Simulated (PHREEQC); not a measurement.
**Nickel, zinc or cadmium bath: an equilibrium model**

A solution holds 0.015 mol/kgw CdSO4, 0.26 mol/kgw KCl and 0.0001 mol/kgw MnSO4, at 25 °C. Closed to the air; pH follows from the charge balance.

Model: ion-association model, phreeqc.dat, run in PHREEQC.

### Question
Give the saturation index SI = log(IAP/K) of Sylvite (KCl), Cd(OH)2 (Cd(OH)2), before anything precipitates. Which could form?

### Answer
Sylvite -2.43; Cd(OH)2 -5.24. All of them are undersaturated. (pH 5.91.)
